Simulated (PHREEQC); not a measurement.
PHREEQC input (ion-association model, wateq4f.dat):

```
SOLUTION 1
  temp 85
  units mmol/kgw
  pH 7 charge
  S(6) 16
  Ni 46
  Cl 75
  K 15
END
```

Output:

```
Initial solution 1.

-----------------------------Solution composition------------------------------

	Elements           Molality       Moles

	Cl                7.500e-02   7.500e-02
	K                 1.500e-02   1.500e-02
	Ni                4.600e-02   4.600e-02
	S(6)              1.600e-02   1.600e-02

----------------------------Description of solution----------------------------

                                       pH  =   5.303      Charge balance
                                       pe  =   4.000
                        Activity of water  =   0.998
                 Ionic strength (mol/kgw)  =   1.334e-01
                       Mass of water (kg)  =   1.000e+00
                 Total alkalinity (eq/kg)  =  -2.127e-15
                       Temperature (°C)  =  85.00
                  Electrical balance (eq)  =   1.440e-13
 Percent error, 100*(Cat-|An|)/(Cat+|An|)  =   0.00
                               Iterations  =   6
                                  Total H  = 1.110125e+02
                                  Total O  = 5.557023e+01

----------------------------Distribution of species----------------------------

                                               Log       Log       Log    mole V
   Species          Molality    Activity  Molality  Activity     Gamma  cm³/mol

   H+              6.261e-06   4.975e-06    -5.203    -5.303    -0.100      0.00
   OH-             8.520e-08   6.069e-08    -7.070    -7.217    -0.147     (0)
   H2O             5.551e+01   9.976e-01     1.744    -0.001     0.000     18.60
Cl            7.500e-02
   Cl-             7.257e-02   5.194e-02    -1.139    -1.285    -0.145     (0)
   NiCl+           1.912e-03   1.412e-03    -2.719    -2.850    -0.132     (0)
   NiCl2           2.583e-04   2.664e-04    -3.588    -3.575     0.013     (0)
H(0)          2.067e-22
   H2              1.033e-22   1.066e-22   -21.986   -21.972     0.013     (0)
K             1.500e-02
   K+              1.445e-02   1.034e-02    -1.840    -1.985    -0.145     (0)
   KSO4-           5.511e-04   4.119e-04    -3.259    -3.385    -0.127     (0)
Ni            4.600e-02
   Ni+2            3.635e-02   1.083e-02    -1.439    -1.966    -0.526     (0)
   NiSO4           7.461e-03   7.693e-03    -2.127    -2.114     0.013     (0)
   NiCl+           1.912e-03   1.412e-03    -2.719    -2.850    -0.132     (0)
   NiCl2           2.583e-04   2.664e-04    -3.588    -3.575     0.013     (0)
   NiOH+           1.359e-05   1.004e-05    -4.867    -4.998    -0.132     (0)
   Ni(SO4)2-2      2.140e-06   6.374e-07    -5.669    -6.196    -0.526     (0)
   Ni(OH)2         4.222e-11   4.353e-11   -10.375   -10.361     0.013     (0)
   Ni(OH)3-        1.182e-16   8.729e-17   -15.928   -16.059    -0.132     (0)
O(0)          9.332e-33
   O2              4.666e-33   4.812e-33   -32.331   -32.318     0.013     (0)
S(6)          1.600e-02
   SO4-2           7.977e-03   2.371e-03    -2.098    -2.625    -0.527     (0)
   NiSO4           7.461e-03   7.693e-03    -2.127    -2.114     0.013     (0)
   KSO4-           5.511e-04   4.119e-04    -3.259    -3.385    -0.127     (0)
   HSO4-           7.417e-06   5.428e-06    -5.130    -5.265    -0.136     (0)
   Ni(SO4)2-2      2.140e-06   6.374e-07    -5.669    -6.196    -0.526     (0)

------------------------------Saturation indices-------------------------------

  Phase               SI** log IAP   log K(358 K,   1 atm)

  Bunsenite        -0.87      8.64    9.51  NiO
  H2(g)           -18.61    -21.97   -3.37  H2
  H2O(g)           -0.22     -0.00    0.22  H2O
  Morenosite       -2.60     -4.60   -2.00  NiSO4:7H2O
  Ni(OH)2          -5.90      8.64   14.54  Ni(OH)2
  Ni4(OH)6SO4     -10.67     21.33   32.00  Ni4(OH)6SO4
  O2(g)           -29.21    -32.32   -3.11  O2
  Retgersite       -2.69     -4.60   -1.90  NiSO4:6H2O

**For a gas, SI = log10(fugacity). Fugacity = pressure * phi / 1 atm.
  For ideal gases, phi = 1.
```

No solid was allowed to form. Species that the database lacks are ignored. Constants without temperature data keep their 25 °C values here. Rows of some solids may be left out of the saturation table. The pe isn't typed and stays at its default of 4, so the indices of metals, sulfur and redox gases mean little. Solids whose constants lack an enthalpy keep their 25 °C log K in the table.
